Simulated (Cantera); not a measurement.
A Cantera script and what it prints.

```python
import numpy as np
import cantera as ct

gas_names = """
    C CF CF2 CF3 CF4 CH CHF3 CH2 CH2F2 CH3 CH3F CH4 C2 C2F2 C2F4 C2H C2HF C2H2,acetylene C2H2,vinylidene
    C2H3,vinyl C2H4 C2H5 C2H6 C3 C3H3,propargyl C3H4,allene C3H4,propyne C3H4,cyclo- C3H5,allyl
    C3H6,propylene C3H6,cyclo- C3H7,n-propyl C3H7,i-propyl C3H8 C4 C4H2 C4H4,1,3-cyclo- C4H6,butadiene
    C4H6,2-butyne C4H6,cyclo- C4H8,1-butene C4H8,cis2-buten C4H8,tr2-butene C4H8,isobutene C4H8,cyclo-
    C4H9,n-butyl C4H9,i-butyl C4H9,s-butyl C4H9,t-butyl C4H10,isobutane C4H10,n-butane C5 C5H6,1,3cyclo-
    C5H8,cyclo- C5H10,1-pentene C5H10,cyclo- C5H11,pentyl C5H11,t-pentyl C5H12,n-pentane C5H12,i-pentane
    CH3C(CH3)2CH3 C6H2 C6H5,phenyl C6H6 C6H10,cyclo- C6H12,1-hexene C6H12,cyclo- C6H13,n-hexyl
    C7H7,benzyl C7H8 C7H14,1-heptene C7H15,n-heptyl C7H16,n-heptane C8H8,styrene C8H10,ethylbenz
    C8H16,1-octene C8H17,n-octyl C8H18,isooctane C8H18,n-octane C9H19,n-nonyl C10H8,naphthale
    C10H21,n-decyl C12H9,o-bipheny C12H10,bipheny F F2 H HF H2 H2F2 H3F3 H4F4 H5F5 H6F6 H7F7
""".split()
cond_names = """
    C(gr) C6H6(L) C7H8(L) C8H18(L),n-octa
""".split()


def load(file, names, dense=False):
    # The tables refer to 1 bar. Condensed volumes are neglected.
    table = {s.name: s for s in ct.Species.list_from_file(file)}
    out = []
    for n in names:
        d = dict(table[n].input_data)
        d["thermo"] = dict(d["thermo"], **{"reference-pressure": 1e5})
        if dense:
            d["equation-of-state"] = {"model": "constant-volume", "density": "1e6 g/cm^3"}
        out.append(ct.Species.from_dict(d))
    return out


gas = ct.Solution(thermo="ideal-gas", species=load("nasa_gas.yaml", gas_names))
cond = {s.name: ct.Solution(thermo="fixed-stoichiometry", species=[s], name=s.name)
        for s in load("nasa_condensed.yaml", cond_names, dense=True)}
atoms = {
    'CF4': {'C': 1, 'F': 4},
    'H2': {'H': 2},
}
top_T = {'C(gr)': 4500}  # K; cautious upper limits of use, not melting points


def equilibrate(T, P, feed):
    n = {}
    for name, mol in feed.items():
        for a, k in atoms[name].items():
            n[a] = n.get(a, 0.0) + k * mol
    gas.TPX = T, P, n
    mass = sum(n.values()) * gas.mean_molecular_weight
    gas.equilibrate("TP")
    valid = [c for c in cond.values() if c.min_temp <= T <= top_T.get(c.name, c.max_temp)]
    mix = ct.Mixture([(gas, mass / gas.mean_molecular_weight)] + [(c, 0.0) for c in valid])
    mix.T, mix.P = T, P
    mix.equilibrate("TP", solver="vcs", rtol=1e-11, max_steps=5000)
    return mix


results = []
feed = {'CF4': 1, 'H2': 0.047}  # mol
P = 100000  # Pa
for T in [1198, 1348, 1498, 1648, 1798, 1948, 2098, 2248]:
    mix = equilibrate(T, P, feed)
    results.append((T, P, feed, dict(zip(mix.species_names, mix.species_moles))))

top = {s: max(r[3][s] / sum(r[3][g] for g in gas_names) for r in results) for s in gas_names}
cols = sorted((s for s in top if top[s] > 0.0001), key=lambda s: -top[s])[:8]
seen = [c for c in cond_names if any(r[3].get(c, 0) > 1e-12 for r in results)]
print("log10 of partial pressures in bar; condensed amounts in mol")
print(f"{'T/K':>10s}" + "".join(f"{s[:9]:>10s}" for s in cols + seen))
for T, P, feed, n in results:
    ng = sum(n[g] for g in gas_names)
    print(f"{T:10.4g}" + "".join(f"{np.log10(max(n[s] / ng * P / 1e5, 1e-99)):10.3f}" for s in cols)
          + "".join(f"{n.get(c, 0):10.4g}" for c in seen))
```

Result:

```
log10 of partial pressures in bar; condensed amounts in mol
       T/K       CF4        HF       CF2         F       CF3     C(gr)
      1198    -0.040    -1.056    -6.851    -8.492    -6.529    0.0235
      1348    -0.040    -1.056    -5.488    -6.958    -5.425    0.0235
      1498    -0.040    -1.056    -4.402    -5.730    -4.544   0.02347
      1648    -0.040    -1.057    -3.517    -4.725    -3.825    0.0233
      1798    -0.041    -1.057    -2.784    -3.887    -3.229   0.02249
      1948    -0.044    -1.058    -2.167    -3.179    -2.727    0.0195
      2098    -0.054    -1.063    -1.644    -2.574    -2.304   0.01052
      2248    -0.070    -1.071    -1.366    -1.966    -2.028         0
```

Cantera equilibrium calculation (NASA polynomials, part measured and part estimated; ideal gas, pure solids and liquids). The tables' values for C2F4 are old estimates; treat these amounts as uncertain. Gases not in the tables: C2F6 and larger saturated fluorocarbons.
